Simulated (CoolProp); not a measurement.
The fluid at 298.15 K and 9.9 MPa is throttled through a valve to 6.03 MPa with no heat exchange. The same conditions are run with several fluids, on thermodynamics alone (safety and materials aside).

Model: reference Helmholtz-energy equation of state of each fluid (R11: Jacobsen 1992; dimethyl ether: Wu 2011; R1233zd(E): Akasaka 2022; isopentane: Lemmon 2006; isobutene: Lemmon 2005), in CoolProp.

```json
[
 {"fluid": "R11", "temperature change (K)": "___", "final density (kg/m³)": "___"},
 {"fluid": "dimethyl ether", "temperature change (K)": "+0.8", "final density (kg/m³)": "671"},
 {"fluid": "R1233zd(E)", "temperature change (K)": "+1.3", "final density (kg/m³)": "1280"},
 {"fluid": "isopentane", "temperature change (K)": "___", "final density (kg/m³)": "___"},
 {"fluid": "isobutene", "temperature change (K)": "+1.2", "final density (kg/m³)": "___"}
]
```

Problem. What belongs in the gaps?

Solution. 
- R11, temperature change (K): +1.7
- R11, final density (kg/m³): 1490
- isopentane, temperature change (K): +1.5
- isopentane, final density (kg/m³): 622
- isobutene, final density (kg/m³): 597
